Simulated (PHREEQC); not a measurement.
Dissolve 0.0022 mol H2SO4, 0.00015 mol FeCl3 and 0.00036 mol CuCl2 per kg of water at 25 °C. Closed to the air; pH follows from the charge balance.

All values are PHREEQC results (ion-association model, wateq4f.dat), not measurements.

### Question
Give the saturation index SI = log(IAP/K) of Goethite (FeOOH), Fe(OH)3(a) (Fe(OH)3), Chalcanthite (CuSO4:5H2O), Hematite (Fe2O3), before anything precipitates. Which could form?

### Answer
Goethite +3.21; Fe(OH)3(a) -2.69; Chalcanthite -3.96; Hematite +8.42. Supersaturated: Goethite, Hematite. (pH 2.43.)
